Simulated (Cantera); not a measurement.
# Silicon carbide growth: CH3SiH3 + CH4 + H2

Feed: 1 mol CH3SiH3, 0.094 mol CH4, a varied amount of H2, equilibrated at 0.0170 bar.

Method: chemical equilibrium by Gibbs-energy minimisation in Cantera with the NASA 1993 tables (ideal gas, pure condensed phases). Candidate condensed phases: C, C6H6, C7H8, C8H18, Si, SiC; 87 gas species. The feed counts by its element totals alone. Rates play no part.

**Question.** Map the stable condensed phases over T = 1475, 1525, 1575, 1625, 1675, 1725, 1775, 1825, 1875 K and n(H2) in mol = 240, 390, 540, 680, 830, 970, 1100, 1300.

**Answer.** 
```
T in K \ n(H2) in mol
          240  390  540  680  830  970 1100 1300
   1875     A    A    A    A    A    A    A    A
   1825     A    A    A    A    A    A    A    A
   1775     B    A    A    A    A    A    A    A
   1725     B    B    A    A    A    A    A    A
   1675     B    B    B    B    A    A    A    A
   1625     B    B    B    B    B    B    A    A
   1575     B    B    B    B    B    B    B    A
   1525     B    B    B    B    B    B    B    B
   1475     B    B    B    B    B    B    B    B
```
A: SiC; B: C + SiC.
